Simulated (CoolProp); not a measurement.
A simple Rankine cycle with R1234yf: condensing at 290.15 K, boiler at 1.85 MPa, turbine inlet 340.4 K, turbine efficiency 0.6, pump efficiency 0.6, no recuperator. Each further row changes one setting.

Model: reference Helmholtz-energy equation of state, Lemmon 2022, in CoolProp.

```json
[
 {"case": "as stated", "thermal efficiency (%)": "6.4", "net work (kJ/kg)": "…", "heat in (kJ/kg)": "176", "turbine exit temperature (K)": "…", "volume ratio over the turbine": "…"},
 {"case": "turbine inlet 360.4 K", "thermal efficiency (%)": "…", "net work (kJ/kg)": "…", "heat in (kJ/kg)": "203", "turbine exit temperature (K)": "328.2", "volume ratio over the turbine": "3.77"},
 {"case": "condensing temperature 282.15 K", "thermal efficiency (%)": "7.4", "net work (kJ/kg)": "13.8", "heat in (kJ/kg)": "187", "turbine exit temperature (K)": "298.4", "volume ratio over the turbine": "5.22"},
 {"case": "boiler pressure 1.29 MPa", "thermal efficiency (%)": "4.9", "net work (kJ/kg)": "9.34", "heat in (kJ/kg)": "…", "turbine exit temperature (K)": "318.7", "volume ratio over the turbine": "2.53"},
 {"case": "turbine efficiency 0.5", "thermal efficiency (%)": "5.1", "net work (kJ/kg)": "9.02", "heat in (kJ/kg)": "176", "turbine exit temperature (K)": "305.7", "volume ratio over the turbine": "4.10"}
]
```

### Question
Complete the blanks.

### Answer

- as stated, net work (kJ/kg): 11.2
- as stated, turbine exit temperature (K): 303.5
- as stated, volume ratio over the turbine: 4.05
- turbine inlet 360.4 K, thermal efficiency (%): 6.5
- turbine inlet 360.4 K, net work (kJ/kg): 13.2
- boiler pressure 1.29 MPa, heat in (kJ/kg): 190
